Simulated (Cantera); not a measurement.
A freely propagating, adiabatic, planar premixed flame of 5.39 % C2H6, 19.1 % O2, 75.5 % N2, unburnt at 548 K and 0.320 bar; mixture-averaged transport, grid criteria slope 0.08 and curve 0.16, no radiation.

Model: GRI-Mech 3.0 (53 species, 325 reactions), integrated in Cantera. Burning velocities carry a grid error of a few per cent, more on coarse grids.

### Question
Predict: laminar burning velocity; thermal thickness; peak x(CH2CO); peak x(C2H4); peak x(CH3); peak x(H2).

### Answer
```json
{
 "laminar_burning_velocity": "129 cm/s",
 "thermal_thickness": "0.875 mm",
 "peak x(CH2CO)": "0.000793",
 "peak x(C2H4)": "0.00503",
 "peak x(CH3)": "0.00431",
 "peak x(H2)": "0.0245"
}
```
